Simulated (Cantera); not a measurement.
An isothermal, constant-pressure homogeneous reactor starts with 0.196 % C2H4, 1.86 % O2, 97.9 % N2, at 1450 K and 2.00 bar.

Cantera simulation using GRI-Mech 3.0 (53 species, 325 reactions); the numbers are that mechanism's predictions, not measurements. GRI-Mech 3.0 was tuned for natural gas; its chemistry of ethylene as a main component is partial and can be far from experiment.

x: mole fraction; the columns are a selection and need not sum to one.

```
t (s)         x C2H4    x O2       x N2O        x NO       x CH2
--------  ----------  ------  ----------  ----------  ----------
0.000100     0.00195  0.0186    3.63e-11      <1e-12    3.14e-10
0.000228  (withheld)  0.0145  (withheld)  (withheld)  (withheld)
0.000521      <1e-12  0.0136  (withheld)  (withheld)      <1e-12
0.00119       <1e-12  0.0132     1.02e-6     1.15e-6      <1e-12
0.00271       <1e-12  0.0129     1.32e-6     1.31e-6      <1e-12
0.00620       <1e-12  0.0128     1.50e-6     1.41e-6      <1e-12
0.0141        <1e-12  0.0127     1.43e-6     1.47e-6      <1e-12
0.0323        <1e-12  0.0127     9.96e-7     1.50e-6      <1e-12
0.0737        <1e-12  0.0127     3.87e-7     1.52e-6      <1e-12
0.168         <1e-12  0.0127     6.66e-8     1.52e-6      <1e-12
0.384         <1e-12  0.0127     2.67e-8     1.52e-6      <1e-12
0.876         <1e-12  0.0127     2.57e-8     1.52e-6      <1e-12
2.00          <1e-12  0.0127     2.57e-8     1.53e-6      <1e-12
```

Q: Complete the blanks.

A: 
- 0.000228, x C2H4: 9.53e-6
- 0.000228, x N2O: 7.53e-8
- 0.000228, x NO: 2.84e-7
- 0.000228, x CH2: 3.81e-7
- 0.000521, x N2O: 6.31e-7
- 0.000521, x NO: 8.84e-7
